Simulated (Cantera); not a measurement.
Source: NASA polynomial tables (part measured, part estimated), evaluated in Cantera. Values are per mole of reaction as written; species without (g) are pure solids or liquids, kept so even where they would boil at 1 bar.

Problem. Between 300 and 900 K, where is each reaction favourable under standard conditions?
- HgO + H₂O(g) ⇌ 2 OH(g) + Hg(g)
- 10 HgO + 2 NH₃(g) ⇌ 10 Hg(g) + 3 H₂O₂(g) + 2 NO₂(g)

Solution. 
- HgO + H₂O(g) ⇌ 2 OH(g) + Hg(g): ΔG° is 388 kJ at 300 K and 220 kJ at 900 K; it stays positive (K < 1). ΔH° is 467 kJ and ΔS° 275 J/K at 900 K.
- 10 HgO + 2 NH₃(g) ⇌ 10 Hg(g) + 3 H₂O₂(g) + 2 NO₂(g): ΔG° is 719 kJ at 300 K and -332 kJ at 900 K; it changes sign between 700 and 750 K. ΔH° is 1174 kJ and ΔS° 1673 J/K at 900 K.
